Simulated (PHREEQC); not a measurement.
Consider water at 25 °C with 0.013 mol Ca(OH)2, 0.0014 mol CaSO4 and 1.2e-05 mol Sr(OH)2 per kg of water. Closed to the air; pH follows from the charge balance.

Equilibrium calculation in PHREEQC: ion-association model, wateq4f.dat.

Give the saturation index SI = log(IAP/K) of Gypsum (CaSO4:2H2O), Celestite (SrSO4), Portlandite (Ca(OH)2), before anything precipitates. Which could form?

Gypsum -1.01; Celestite -1.98; Portlandite -0.44. All of them are undersaturated. (pH 12.29.)

A positive SI says that a solid can form, not how fast.
